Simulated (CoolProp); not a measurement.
A simple Rankine cycle with R1234ze(Z): condensing at 300.15 K, boiler at 1.61 MPa, turbine inlet 383.6 K, turbine efficiency 0.8, pump efficiency 0.6, no recuperator. Each further row changes one setting.

The numbers come from the reference Helmholtz-energy equation of state, Akasaka 2019 in CoolProp.

```tsv
case	thermal efficiency (%)	net work (kJ/kg)	heat in (kJ/kg)	turbine exit temperature (K)	volume ratio over the turbine
as stated	13.3	33.5	252	315.1	9.48
turbine inlet 403.6 K	13.5	37.7	279	339.3	8.93
condensing temperature 292.15 K	14.5	38.1	262	308.3	12.4
boiler pressure 1.13 MPa	11.7	31.1	265	331.9	6.09
turbine efficiency 0.7	11.5	29.1	252	319.9	9.66
```
